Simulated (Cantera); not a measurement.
# Dilute partial oxidation

An isothermal, constant-pressure homogeneous reactor starts with C₂H₄ : O₂ : N₂ : H₂ = 0.017 : 0.0022 : 1 : 0.064 (molar parts), at 900 K and 100000 Pa.

Cantera simulation using GRI-Mech 3.0 (53 species, 325 reactions); the numbers are that mechanism's predictions, not measurements. GRI-Mech 3.0 was tuned for natural gas; its chemistry of ethylene as a main component is partial and can be far from experiment. GRI-Mech 3.0 stops at C3 and has no aromatics, soot or wall deposition, so with more carbon than oxygen in the feed, carbon stays in small species such as C2H2 where larger ones or solid carbon would form. Below about 1000 K GRI-Mech 3.0 lacks low-temperature oxidation paths. Below about 950 K walls govern HO2 and H2O2 in real vessels.

```tsv
t (s)	x C₂H₄	x O₂	x H	x H₂O₂	x NO
5.00e-5	0.0157	0.00203	<1e-12	<1e-12	<1e-12
0.000194	0.0157	0.00203	<1e-12	<1e-12	<1e-12
0.000753	0.0157	0.00203	<1e-12	<1e-12	<1e-12
0.00292	0.0157	0.00203	<1e-12	<1e-12	<1e-12
0.0113	0.0157	0.00203	<1e-12	6.09e-12	<1e-12
0.0441	0.0157	0.00203	<1e-12	9.07e-11	<1e-12
0.171	0.0157	0.00203	1.32e-12	1.82e-9	<1e-12
0.664	0.0157	0.00203	5.15e-10	1.31e-6	<1e-12
2.58	0.0120	2.82e-5	1.72e-8	2.53e-6	<1e-12
10.0	0.0106	1.72e-6	1.90e-9	1.46e-8	<1e-12
```
x: mole fraction; the columns are a selection and need not sum to one.

Equilibrium at this temperature and pressure: C₂H₄ 2.13e-6, O₂ <1e-12, H 2.24e-11, H₂O₂ <1e-12, NO <1e-12 (gas phase only).
